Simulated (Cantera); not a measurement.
Source: NASA polynomial tables (part measured, part estimated), evaluated in Cantera. Values are per mole of reaction as written; species without (g) are pure solids or liquids, kept so even where they would boil at 1 bar.

4 CrN + 2 Cr2O3 ⇌ 4 Cr2N + 3 O2(g), with ΔH° = 2237.1 kJ and ΔS° = 566.1 J/K at 300 K.

### Question
How far is the shortcut ΔG° ≈ ΔH°(300 K) − T·ΔS°(300 K) from the full temperature-dependent value at 498, 598, 698, 798, 898, 998, 1098, 1198, 1298 K?

### Answer
```
T (K)  shortcut (kJ)  full (kJ)  difference (kJ)  difference in log10 K
-----  -------------  ---------  ---------------  ---------------------
498           1955.1     1958.5             -3.4                   0.36
598           1898.5     1904.9             -6.3                   0.55
698           1841.9     1851.6             -9.7                   0.72
798           1785.3     1798.6            -13.3                   0.87
898           1728.7     1745.9            -17.2                   1.00
998           1672.1     1693.2            -21.1                   1.10
1098          1615.5     1640.5            -25.0                   1.19
1198          1558.9     1587.8            -28.9                   1.26
1298          1502.3     1534.9            -32.6                   1.31
```
The shortcut ignores the heat-capacity change of the reaction.
